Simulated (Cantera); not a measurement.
Cantera run, input and output.

```python
import numpy as np
import cantera as ct

gas = ct.Solution("gri30.yaml")
gas.TPX = 1325, 100000, {'C2H4': 0.011, 'O2': 0.03, 'N2': 1}
inlet = ct.Reservoir(gas, clone=True)

reactor = ct.IdealGasConstPressureReactor(gas, energy="off", clone=False)
exhaust = ct.Reservoir(gas, clone=True)
tau = [2, 0.54, 0.15, 0.039, 0.011, 0.0028, 0.00076][0]
for a, b in ((inlet, reactor), (reactor, exhaust)):
    ct.MassFlowController(a, b, mdot=lambda t: reactor.mass / tau)
net = ct.ReactorNet([reactor])
show = ['C2H4', 'O2', 'HCO', 'CH2', 'CH3', 'N2O', 'CH2O']

rows = []
print(f"{'tau/s':>10s}{'T/K':>9s}" + "".join(f"{s:>11s}" for s in show))
for tau in [2, 0.54, 0.15, 0.039, 0.011, 0.0028, 0.00076]:
    net.initial_time = 0.0
    net.advance(30 * tau)
    before = gas.X
    net.advance(40 * tau)
    drift = np.max(np.abs(gas.X - before) / (gas.X + 1e-9))
    rows.append([gas.T, *gas[show].X, drift])
    print(f"{tau:10.3e}{gas.T:9.1f}" + "".join(f"{x:11.3e}" for x in gas[show].X))
```

Output:

```
     tau/s      T/K       C2H4         O2        HCO        CH2        CH3        N2O       CH2O
 2.000e+00   1325.0  1.802e-05  1.792e-04  2.023e-09  3.514e-08  3.396e-06  1.913e-08  8.330e-07
 5.400e-01   1325.0  1.921e-05  2.245e-04  8.211e-09  8.913e-08  3.438e-06  3.117e-08  1.112e-06
 1.500e-01   1325.0  2.209e-05  3.162e-04  2.896e-08  1.593e-07  3.122e-06  3.280e-08  1.386e-06
 3.900e-02   1325.0  3.483e-05  6.576e-04  9.996e-08  2.803e-07  3.971e-06  3.913e-08  2.154e-06
 1.100e-02   1325.0  6.197e-05  1.492e-03  3.206e-07  4.920e-07  6.299e-06  4.538e-08  3.826e-06
 2.800e-03   1325.0  1.511e-04  3.665e-03  1.129e-06  1.082e-06  1.426e-05  4.881e-08  9.552e-06
 7.600e-04   1325.0  8.416e-04  9.708e-03  3.272e-06  3.153e-06  6.725e-05  2.496e-08  4.574e-05
```

Detailed kinetics in Cantera: GRI-Mech 3.0 (53 species, 325 reactions). GRI-Mech 3.0 was tuned for natural gas; its chemistry of ethylene as a main component is partial and can be far from experiment. The temperature is held fixed by assumption; the heat of reaction is taken as removed at once.
